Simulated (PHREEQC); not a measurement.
Predominance of Fe at 40 °C: total Fe 1e-05 mol/kgw, in an inert sodium salt; pH is set by adding NaOH or an inert acid, and the ionic strength runs from 0.010 to 0.46 mol/kgw over the map. No CO2 enters from the air. The second axis is pe, inside the stability field of water, with full redox equilibrium. Solids allowed: Hematite, Magnetite. Others were left out.  Each point names the form that holds most of the Fe.

The numbers come from PHREEQC with the ion-association model, wateq4f.dat.

Question: At pe = -4, how does the predominant form change with pH (grid from 5 to 13, step 1)?

Answer: Fe+2 at pH 5 to 6; Magnetite (solid) at pH 7; Hematite (solid) at pH 8 to 13.

Question: At pe = -1, how does the predominant form change with pH (grid from 2 to 13, step 1)?

Answer: Fe+2 at pH 2 to 5; Hematite (solid) at pH 6 to 13.

Phases and species missing from the database can't appear, and slow reactions may keep a real system off this map. At this temperature some constants are extrapolated from 25 °C, and those without enthalpy data are left unchanged. Solid Fe(OH)2 and iron metal are not in the database.
